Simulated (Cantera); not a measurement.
Equilibrium for silicon carbide growth: SiHCl3 + C3H8 + H2

A closed system holds: 1 mol SiHCl3, a varied amount of C3H8, 1.1 mol H2, equilibrated at 21.8 Torr.

Equilibrium computed with Cantera from the NASA thermochemical tables; the gas is ideal and each condensed phase is pure. Candidate condensed phases: C, C6H6, C7H8, C8H18, Si, SiC; 109 gas species. The tables' values for SiCl3 are old estimates. Rates play no part.

**Question.** Map the stable condensed phases over T = 1400, 1500, 1600, 1700, 1800, 1900, 2000, 2100, 2200 K and n(C3H8) in mol = 0.05, 0.085, 0.12, 0.16, 0.19, 0.23, 0.26, 0.3, 0.33.

**Answer.** 
```
T in K \ n(C3H8) in mol
          0.05 0.085  0.12  0.16  0.19  0.23  0.26   0.3  0.33
   2200      A     A     A     B     B     B     B     B     B
   2100      A     A     A     A     B     B     B     B     B
   2000      A     A     A     A     B     B     B     B     B
   1900      A     A     A     A     A     B     B     B     B
   1800      A     A     A     A     A     B     B     B     B
   1700      A     A     A     A     A     A     B     B     B
   1600      A     A     A     A     A     A     B     B     B
   1500      A     A     A     A     A     A     A     B     B
   1400      A     A     A     A     A     A     A     B     B
```
A: SiC; B: C + SiC.
